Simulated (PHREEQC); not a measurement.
Predominance of Fe at 25 °C: total Fe 5e-05 mol/kgw, in an inert sodium salt; pH is set by adding NaOH or an inert acid, and the ionic strength runs from 0.010 to 0.15 mol/kgw over the map. No CO2 enters from the air. The second axis is pe, inside the stability field of water, with full redox equilibrium. Solids allowed: Hematite, Magnetite. Others were left out.  Each point names the form that holds most of the Fe.

All values are PHREEQC results (ion-association model, wateq4f.dat), not measurements.

### Question
At pe = -1, how does the predominant form change with pH (grid from 2 to 13, step 1)?

### Answer
Fe+2 at pH 2 to 5; Hematite (solid) at pH 6 to 13.

### Question
At pe = 8, how does the predominant form change with pH (grid from 1 to 12, step 1)?

### Answer
Fe+2 at pH 1 to 2; Hematite (solid) at pH 3 to 12.

Phases and species missing from the database can't appear, and slow reactions may keep a real system off this map.  Solid Fe(OH)2 and iron metal are not in the database.
